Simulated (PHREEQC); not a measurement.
Solution (17 °C): 0.19 mol KI, 0.52 mol NaOH and 0.001 mol ZnSO4 per kg of water. Closed to the air; pH follows from the charge balance.

Equilibrium calculation in PHREEQC: ion-association model, wateq4f.dat.

No solid was allowed to form.

**Question.** Predict the pH, activity of water.

**Answer.** pH 13.78; activity of water 0.976.

**Question.** In which forms is S present?

**Answer.** SO4-2 60 %, NaSO4- 28 %, KSO4- 12 % of the S.

The ionic strength is past about 0.7 mol/kgw, beyond the range of this activity model, so the values are rough.
